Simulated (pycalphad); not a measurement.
Computed with pycalphad from the COST 507 light-alloy database (1999), at 1 atm. The data set is of 1999 and partly superseded. The system is extrapolated from its subsystems; higher-order compounds may be missing. Amounts are mole fractions of atoms. Diffusion is slow at the low end, where real alloys seldom reach equilibrium.

Give the equilibrium state of Ti-7.48Si-0.36V (at.%) at 1500 K.

BCC_A2, fraction 0.896, with 4.2 Si, 0.40 V at.%; SI3TI5, fraction 0.104, with 35.8 Si, no V at.%.

Give the equilibrium state of Ti-7.48Si-0.36V (at.%) at 800 K.

HCP_A3, fraction 0.711, with 0.37 Si, 0.51 V at.%; SITI3, fraction 0.289, with 25.0 Si, no V at.%.

Database names, with the compositions (at.%) that they take in these runs: SI3TI5: Ti 64 Si 36; SITI3: Ti 75 Si 25. BCC_A2 is bcc; HCP_A3 is hcp. An entry "none" or "no" means that the model of the phase leaves that element out.
